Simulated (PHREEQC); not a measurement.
Part of a PHREEQC output (ion-association model, wateq4f.dat) (species under 1e-09 mol/kgw left out):

```
Initial solution 1.

-----------------------------Solution composition------------------------------

	Elements           Molality       Moles

	B                 1.944e-03   1.944e-03
	Na                3.397e-02   3.397e-02
	S(6)              3.300e-02   3.300e-02

----------------------------Description of solution----------------------------

                                       pH  =   1.803      Charge balance
                                       pe  =   4.000
                        Activity of water  =   0.999
                 Ionic strength (mol/kgw)  =   6.991e-02
                       Mass of water (kg)  =   1.000e+00
                 Total alkalinity (eq/kg)  =  -3.203e-02
                       Temperature (°C)  =  20.00
                  Electrical balance (eq)  =  -1.592e-12
 Percent error, 100*(Cat-|An|)/(Cat+|An|)  =  -0.00
                               Iterations  =   9
                                  Total H  = 1.110503e+02
                                  Total O  = 5.564405e+01

----------------------------Distribution of species----------------------------

                                               Log       Log       Log    mole V
   Species          Molality    Activity  Molality  Activity     Gamma  cm³/mol

   H+              1.871e-02   1.574e-02    -1.728    -1.803    -0.075      0.00
   H2O             5.551e+01   9.985e-01     1.744    -0.001     0.000     18.05
B             1.944e-03
   H3BO3           1.944e-03   1.976e-03    -2.711    -2.704     0.007     (0)
Na            3.397e-02
   Na+             3.275e-02   2.637e-02    -1.485    -1.579    -0.094     (0)
   NaSO4-          1.225e-03   9.935e-04    -2.912    -3.003    -0.091     (0)
S(6)          3.300e-02
   SO4-2           1.845e-02   7.764e-03    -1.734    -2.110    -0.376     (0)
   HSO4-           1.332e-02   1.067e-02    -1.875    -1.972    -0.096     (0)
   NaSO4-          1.225e-03   9.935e-04    -2.912    -3.003    -0.091     (0)

------------------------------Saturation indices-------------------------------

  Phase               SI** log IAP   log K(293 K,   1 atm)

  H2(g)           -11.61    -14.73   -3.13  H2
  H2O(g)           -1.64     -0.00    1.64  H2O
  Mirabilite       -3.92     -5.27   -1.35  Na2SO4:10H2O
  O2(g)           -61.70    -64.55   -2.85  O2
  Thenardite       -5.10     -5.27   -0.17  Na2SO4

**For a gas, SI = log10(fugacity). Fugacity = pressure * phi / 1 atm.
  For ideal gases, phi = 1.
```

### Question
What share of the Na does its main species hold, and what mean charge does dissolved Na carry?

### Answer
Na+ holds 96 % of the Na; over all its species the charge per Na is 0.93.

This is a speciation only: nothing precipitates in the calculation. Complexes and solids missing from the database can't appear. Rows of some solids may be left out of the saturation table. The pe isn't typed and stays at its default of 4, so the indices of metals, sulfur and redox gases mean little.
